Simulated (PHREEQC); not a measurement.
Part of a PHREEQC output (ion-association model, wateq4f.dat) (species under 1e-09 mol/kgw left out):

```
Initial solution 1.

-----------------------------Solution composition------------------------------

	Elements           Molality       Moles

	Cl                4.800e-05   4.800e-05
	Cs                1.400e-01   1.400e-01
	Na                3.200e-03   3.200e-03
	Si                1.600e-03   1.600e-03
	Tma               4.800e-05   4.800e-05

----------------------------Description of solution----------------------------

                                       pH  =  13.015      Charge balance
                                       pe  =   4.000
                        Activity of water  =   0.995
                 Ionic strength (mol/kgw)  =   1.442e-01
                       Mass of water (kg)  =   1.000e+00
                 Total alkalinity (eq/kg)  =   1.432e-01
                       Temperature (°C)  =  25.00
                  Electrical balance (eq)  =   1.186e-16
 Percent error, 100*(Cat-|An|)/(Cat+|An|)  =   0.00
                               Iterations  =  12
                                  Total H  = 1.111569e+02
                                  Total O  = 5.565325e+01

----------------------------Distribution of species----------------------------

                                               Log       Log       Log    mole V
   Species          Molality    Activity  Molality  Activity     Gamma  cm³/mol

   OH-             1.406e-01   1.031e-01    -0.852    -0.987    -0.135     (0)
   H2O             5.551e+01   9.951e-01     1.744    -0.002     0.000     18.07
Cl            4.800e-05
   Cl-             4.800e-05   3.537e-05    -4.319    -4.451    -0.133     (0)
Cs            1.400e-01
   Cs+             1.400e-01   1.066e-01    -0.854    -0.972    -0.118     (0)
Na            3.200e-03
   Na+             3.200e-03   2.436e-03    -2.495    -2.613    -0.118     (0)
Si            1.600e-03
   H2SiO4-2        9.644e-04   3.322e-04    -3.016    -3.479    -0.463     (0)
   H3SiO4-         6.353e-04   4.718e-04    -3.197    -3.326    -0.129     (0)
   H4SiO4          2.991e-07   3.092e-07    -6.524    -6.510     0.014     (0)
Tma           4.800e-05
   Tma+            4.800e-05   3.565e-05    -4.319    -4.448    -0.129     (0)

------------------------------Saturation indices-------------------------------

  Phase               SI** log IAP   log K(298 K,   1 atm)

  Chalcedony       -2.95     -6.51   -3.55  SiO2
  Cristobalite     -2.92     -6.51   -3.59  SiO2
  H2(g)           -34.03    -37.18   -3.15  H2
  H2O(g)           -1.51     -0.00    1.51  H2O
  Halite           -8.65     -7.06    1.58  NaCl
  O2(g)           -15.13    -18.02   -2.89  O2
  Quartz           -2.53     -6.51   -3.98  SiO2
  Silicagel        -3.49     -6.51   -3.02  SiO2
  SiO2(a)          -3.79     -6.51   -2.71  SiO2

**For a gas, SI = log10(fugacity). Fugacity = pressure * phi / 1 atm.
  For ideal gases, phi = 1.
```

Question: What share of the Si does its main species hold, and what mean charge does dissolved Si carry?

Answer: H2SiO4-2 holds 60 % of the Si; over all its species the charge per Si is -1.60.

Precipitation was switched off in this run. Species that the database lacks are ignored. (CH3)4N+ isn't in the database: it is added as a free cation with an ion size of 4 Å. Rows of some solids may be left out of the saturation table. The pe isn't typed and stays at its default of 4, so the indices of metals, sulfur and redox gases mean little.
